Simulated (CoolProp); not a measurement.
The fluid at 322.2 K and 0.00887 MPa is throttled through a valve to 0.00574 MPa with no heat exchange. The same conditions are run with several fluids, on thermodynamics alone (safety and materials aside).

The numbers come from the reference Helmholtz-energy equation of state of each fluid (water: Wagner 2002; R21: Platzer 1990; R365MFC: Lemmon 2016; acetone: Lemmon 2006; n-pentane: Thol 2019) in CoolProp. The equations of Platzer and Polt are older, rougher fits.

| fluid | temperature change (K) | final density (kg/m³) |
|---|---|---|
| water | [?] | [?] |
| R21 | -0.1 | [?] |
| R365MFC | -0.1 | [?] |
| acetone | [?] | [?] |
| n-pentane | -0.1 | [?] |

Task: Fill in the missing entries.

Result: 
- water, temperature change (K): -0.5
- water, final density (kg/m³): 0.0387
- R21, final density (kg/m³): 0.221
- R365MFC, final density (kg/m³): 0.318
- acetone, temperature change (K): -0.3
- acetone, final density (kg/m³): 0.125
- n-pentane, final density (kg/m³): 0.155
